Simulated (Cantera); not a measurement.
A Cantera script and what it prints.

```python
import numpy as np
import cantera as ct

gas_names = """
    O2 SO2
""".split()
cond_names = """
    K(L) K2S(1) K2S(2) K2SO4(b)
""".split()


# ... load() reads the species with a 1 bar reference pressure and builds the phases ...
species = {s.name: s for s in load("nasa_gas.yaml", gas_names) + load("nasa_condensed.yaml", cond_names)}
T = 1050
g = {n: (s.thermo.h(T) - T * s.thermo.s(T)) / (ct.gas_constant * T * np.log(10)) for n, s in species.items()}
valid = cond_names  # the entries whose range holds T


def stable(la, lb):
    # potentials (over RT ln 10) of the two non-metals from log10 p(O2) and log10 p(SO2) in bar
    mu = {}
    mu["O"] = (g["O2"] + la) / 2
    mu["S"] = (g["SO2"] + lb - 2 * mu["O"]) / 1
    cost = {}
    for n in valid:
        c = species[n].composition
        cost[n] = (g[n] - sum(c.get(e, 0) * m for e, m in mu.items())) / c["K"]
    return min(cost, key=cost.get)


results = []
for lb in [0, -1.6, -3.2, -4.9, -6.5, -8.1, -9.8, -11.4, -13]:
    row = [stable(la, lb) for la in [-34, -32.3, -30.7, -29, -27.3, -25.7, -24, -22.3, -20.7, -19, -17.3, -15.7, -14, -12.3, -10.7, -9, -7.3, -5.7, -4, -2.3, -0.7, 1]]
    results.append(row)
    print(f"{lb:6.1f}  " + " ".join(f"{valid.index(n):x}" for n in row))
print("key: " + ", ".join(f"{i:x} {n}" for i, n in enumerate(valid)))
```

Output:

```
   0.0  1 1 1 1 1 1 1 1 1 1 3 3 3 3 3 3 3 3 3 3 3 3
  -1.6  1 1 1 1 1 1 1 1 1 1 3 3 3 3 3 3 3 3 3 3 3 3
  -3.2  1 1 1 1 1 1 1 1 1 1 3 3 3 3 3 3 3 3 3 3 3 3
  -4.9  1 1 1 1 1 1 1 1 1 1 3 3 3 3 3 3 3 3 3 3 3 3
  -6.5  1 1 1 1 1 1 1 1 1 1 3 3 3 3 3 3 3 3 3 3 3 3
  -8.1  1 1 1 1 1 1 1 1 1 1 3 3 3 3 3 3 3 3 3 3 3 3
  -9.8  1 1 1 1 1 1 1 1 1 1 3 3 3 3 3 3 3 3 3 3 3 3
 -11.4  1 1 1 1 1 1 1 1 1 1 3 3 3 3 3 3 3 3 3 3 3 3
 -13.0  1 1 1 1 1 1 1 1 1 1 3 3 3 3 3 3 3 3 3 3 3 3
key: 0 K(L), 1 K2S(1), 2 K2S(2), 3 K2SO4(b)
```

Standard-state values (1 bar) from the NASA 1993 polynomials, evaluated with Cantera. Not in the tables: pyrosulfates. Part of the grid cannot be reached: there another gas would pass 10 bar, or a non-metal would condense.
